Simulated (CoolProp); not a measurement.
The fluid at 325.79 K and 0.156 MPa is throttled through a valve to 0.0694 MPa with no heat exchange. The same conditions are run with several fluids, on thermodynamics alone (safety and materials aside).

Model: reference Helmholtz-energy equation of state of each fluid (CF3OCH3 (HFE-143m): Akasaka 2012; chlorine: Thol 2021; n-perfluorobutane: Gao 2022; neopentane: Lemmon 2006; R13: Platzer 1990), in CoolProp. The equations of Platzer and Polt are older, rougher fits.

| fluid | temperature change (K) | final density (kg/m³) |
|---|---|---|
| CF3OCH3 (HFE-143m) | -1.6 | (withheld) |
| chlorine | -2.1 | 1.84 |
| n-perfluorobutane | (withheld) | 6.23 |
| neopentane | -1.6 | (withheld) |
| R13 | (withheld) | (withheld) |

Task: Fill in the missing entries.

Result: 
- CF3OCH3 (HFE-143m), final density (kg/m³): 2.61
- n-perfluorobutane, temperature change (K): -1.0
- neopentane, final density (kg/m³): 1.89
- R13, temperature change (K): -0.8
- R13, final density (kg/m³): 2.70
